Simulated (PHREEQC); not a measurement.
0.033 mol of Quartz (SiO2) reacts with 1 kg of water at 60 °C by the database's rate law, with 89 m² per mol, salt factor 1. Oxygen is held at 0.21 atm. No CO2 enters from the air. Nothing may precipitate in this run.

The numbers come from PHREEQC with the ion-association model, phreeqc.dat.

| time (s) | pH | dissolved Si (mol/kgw) | SI of Quartz |
|---|---|---|---|
| 3.75e7 | 6.44 | 8.62e-5 | -0.55 |
| 7.50e7 | 6.41 | 0.000148 | -0.31 |
| 1.12e8 | 6.38 | 0.000192 | -0.20 |
| 1.88e8 | 6.36 | 0.000246 | -0.09 |
| 2.25e8 | 6.35 | 0.000262 | -0.06 |
| 2.62e8 | 6.34 | 0.000274 | -0.04 |
| 3.38e8 | 6.34 | 0.000288 | -0.02 |
| 3.75e8 | 6.34 | 0.000292 | -0.02 |
| 4.12e8 | 6.34 | 0.000295 | -0.01 |
| 4.50e8 | 6.34 | 0.000297 | -0.01 |
| 4.88e8 | 6.33 | 0.000299 | -0.01 |
| 5.62e8 | 6.33 | 0.000301 | 0.00 |
| 6.00e8 | 6.33 | 0.000301 | 0.00 |

Away from 25 °C the constants follow the database's enthalpies or fits; those with neither stay at their 25 °C values.
